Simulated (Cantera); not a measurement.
A closed system holds: 1 mol acetone, 0.47 mol NH3, held at 2600 K and 100 Torr.

Cantera equilibrium calculation (NASA polynomials, part measured and part estimated; ideal gas, pure solids and liquids). Candidate condensed phases: C, C6H6, C7H8, C8H18, H2O; 136 gas species. The feed counts by its element totals alone. Kinetics and transport are ignored.

Base state: H2 0.657, CO 0.194, H 0.0852, N2 0.0375, HCN 0.0141, C2H2 (acetylene) 0.0106, HNC 0.00185, C2H 0.000122 (mole fractions); condensed: C(graphite).

Question: What changes in the equilibrium state with this change: pressure from 100 Torr to 7.50 Torr?

Answer: 
```tsv
species	before	after
H2	0.657	0.498
H	0.0852	0.271
CO	0.194	0.175
C2H2 (acetylene)	0.0106	0.00807
HCN	0.0141	0.0118
N2	0.0375	0.0342
C	4.68e-6	6.24e-5
C3	1.66e-5	0.000221
C2	1.56e-6	2.08e-5
C(graphite), mol	1.80	1.82
```

Question: What changes in the equilibrium state with this change: NH3 from 0.47 to 2.2 mol?

Answer: 
| species | before | after |
|---|---|---|
| H2 | 0.657 | 0.651 |
| CO | 0.194 | 0.114 |
| N2 | 0.0375 | 0.112 |
| HCN | 0.0141 | 0.0243 |
| C2H2 (acetylene) | 0.0106 | 0.0106 |
| H | 0.0852 | 0.0848 |
| C2N2 | 5.18e-6 | 1.54e-5 |
| CN | 0.000121 | 0.000209 |
| C(graphite), mol | 1.80 | 1.57 |

Question: What changes in the equilibrium state with this change: NH3 from 0.47 to 0.17 mol?

Answer: 
```json
[
 {"species": "H2", "before": "0.657", "after": "0.659"},
 {"species": "CO", "before": "0.194", "after": "0.221"},
 {"species": "H", "before": "0.0852", "after": "0.0854"},
 {"species": "N2", "before": "0.0375", "after": "0.0138"},
 {"species": "HCN", "before": "0.0141", "after": "0.00860"},
 {"species": "C2H2 (acetylene)", "before": "0.0106", "after": "0.0107"},
 {"species": "CN", "before": "0.000121", "after": "7.38e-5"},
 {"species": "HNC", "before": "0.00185", "after": "0.00113"},
 {"species": "CH3", "before": "1.68e-5", "after": "1.69e-5"},
 {"species": "C(graphite), mol", "before": "1.80", "after": "1.86"}
]
```
